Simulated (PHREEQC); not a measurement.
Solution (21 °C): 0.039 mol/kgw NaH2PO4, 0.00092 mol/kgw KHF2 and 0.11 mol/kgw NaCl. Closed to the air; pH follows from the charge balance.

All values are PHREEQC results (ion-association model, phreeqc.dat), not measurements.

Give the saturation index SI = log(IAP/K) of Halite (NaCl), Sylvite (KCl), before anything precipitates. Which could form?

Halite -3.60; Sylvite -5.14. All of them are undersaturated. (pH 3.85.)

A positive SI says that a solid can form, not how fast.
